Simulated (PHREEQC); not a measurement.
PHREEQC input (ion-association model, wateq4f.dat):

```
SOLUTION 1
  temp 20
  units mol/kgw
  pH 7 charge
  B 0.27
  F 0.44
  Cu(2) 0.055
  S(6) 0.1
END
```

Output (species under 1e-10 mol/kgw left out):

```
Initial solution 1.

-----------------------------Solution composition------------------------------

	Elements           Molality       Moles

	B                 2.700e-01   2.700e-01
	Cu(2)             5.500e-02   5.500e-02
	F                 4.400e-01   4.400e-01
	S(6)              1.000e-01   1.000e-01

----------------------------Description of solution----------------------------

                                       pH  =   0.979      Charge balance
                                       pe  =   4.000
                        Activity of water  =   0.991
                 Ionic strength (mol/kgw)  =   2.818e-01
                       Mass of water (kg)  =   1.000e+00
                 Total alkalinity (eq/kg)  =  -5.300e-01
                       Temperature (°C)  =  20.00
                  Electrical balance (eq)  =  -1.918e-10
 Percent error, 100*(Cat-|An|)/(Cat+|An|)  =  -0.00
                               Iterations  =   9
                                  Total H  = 1.117048e+02
                                  Total O  = 5.639239e+01

----------------------------Distribution of species----------------------------

                                               Log       Log       Log    mole V
   Species          Molality    Activity  Molality  Activity     Gamma  cm³/mol

   H+              1.335e-01   1.049e-01    -0.874    -0.979    -0.105      0.00
   H2O             5.551e+01   9.906e-01     1.744    -0.004     0.000     18.05
B             2.700e-01
   H3BO3           1.589e-01   1.695e-01    -0.799    -0.771     0.028     (0)
   BF4-            1.031e-01   6.698e-02    -0.987    -1.174    -0.187     (0)
   BF3OH-          6.614e-03   4.299e-03    -2.180    -2.367    -0.187     (0)
   BF2(OH)2-       1.447e-03   9.404e-04    -2.840    -3.027    -0.187     (0)
   BF(OH)3-        3.531e-06   2.295e-06    -5.452    -5.639    -0.187     (0)
   H2BO3-          1.303e-09   8.472e-10    -8.885    -9.072    -0.187     (0)
Cu(2)         5.500e-02
   Cu+2            4.272e-02   1.274e-02    -1.369    -1.895    -0.525     (0)
   CuSO4           1.227e-02   1.310e-02    -1.911    -1.883     0.028     (0)
   CuF+            1.077e-05   7.934e-06    -4.968    -5.101    -0.133     (0)
   CuOH+           1.731e-09   1.202e-09    -8.762    -8.920    -0.158     (0)
F             4.400e-01
   BF4-            1.031e-01   6.698e-02    -0.987    -1.174    -0.187     (0)
   BF3OH-          6.614e-03   4.299e-03    -2.180    -2.367    -0.187     (0)
   HF              4.839e-03   5.163e-03    -2.315    -2.287     0.028     (0)
   BF2(OH)2-       1.447e-03   9.404e-04    -2.840    -3.027    -0.187     (0)
   H2F2            7.780e-05   8.301e-05    -4.109    -4.081     0.028     (0)
   F-              5.266e-05   3.586e-05    -4.279    -4.445    -0.167     (0)
   CuF+            1.077e-05   7.934e-06    -4.968    -5.101    -0.133     (0)
   BF(OH)3-        3.531e-06   2.295e-06    -5.452    -5.639    -0.187     (0)
   HF2-            1.000e-06   6.812e-07    -6.000    -6.167    -0.167     (0)
S(6)          1.000e-01
   HSO4-           6.764e-02   4.782e-02    -1.170    -1.320    -0.151     (0)
   SO4-2           2.009e-02   5.215e-03    -1.697    -2.283    -0.586     (0)
   CuSO4           1.227e-02   1.310e-02    -1.911    -1.883     0.028     (0)

------------------------------Saturation indices-------------------------------

  Phase               SI** log IAP   log K(293 K,   1 atm)

  Antlerite       -12.36     -4.07    8.29  Cu3(OH)4SO4
  Brochantite     -19.35     -4.01   15.34  Cu4(OH)6SO4
  Chalcanthite     -1.54     -4.20   -2.66  CuSO4:5H2O
  Cu(OH)2          -8.78      0.06    8.83  Cu(OH)2
  CuF2            -10.33    -10.79   -0.45  CuF2
  CuF2:2H2O        -6.29    -10.79   -4.50  CuF2:2H2O
  CuOCuSO4        -16.09     -4.12   11.97  CuO:CuSO4
  CuSO4            -7.41     -4.18    3.24  CuSO4
  H2(g)            -9.96    -13.09   -3.13  H2
  H2O(g)           -1.65     -0.00    1.64  H2O
  Langite         -21.30     -4.02   17.29  Cu4(OH)6SO4:H2O
  O2(g)           -65.00    -67.86   -2.85  O2
  Tenorite         -7.75      0.06    7.81  CuO

**For a gas, SI = log10(fugacity). Fugacity = pressure * phi / 1 atm.
  For ideal gases, phi = 1.
```

Precipitation was switched off in this run. Real BF4- forms and hydrolyses slowly; the run takes it at equilibrium. Rows of some solids may be left out of the saturation table. The pe isn't typed and stays at its default of 4, so the indices of metals, sulfur and redox gases mean little.
